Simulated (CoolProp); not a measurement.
The fluid at 293.15 K and 1.72 MPa (liquid) is heated at constant pressure to 427 K. The same conditions are run with several fluids, on thermodynamics alone (safety and materials aside).

Model: reference Helmholtz-energy equation of state of each fluid (fluoroethane (R161): Wu 2012; R1234ze(Z): Akasaka 2019; hexamethyldisiloxane (MM): Thol 2016; octamethyltrisiloxane (MDM): Thol 2017; carbonyl sulfide: Lemmon 2006), in CoolProp.

Rank fluoroethane (R161), R1234ze(Z), hexamethyldisiloxane (MM), octamethyltrisiloxane (MDM), carbonyl sulfide by heat (kJ/kg), highest first.

fluoroethane (R161) (544), carbonyl sulfide (356), R1234ze(Z) (316), hexamethyldisiloxane (MM) (277), octamethyltrisiloxane (MDM) (259)

| fluid | final phase | final density (kg/m³) |
|---|---|---|
| fluoroethane (R161) | gas | 25.4 |
| R1234ze(Z) | gas | 69.1 |
| hexamethyldisiloxane (MM) | liquid | 612 |
| octamethyltrisiloxane (MDM) | liquid | 681 |
| carbonyl sulfide | gas | 31.1 |
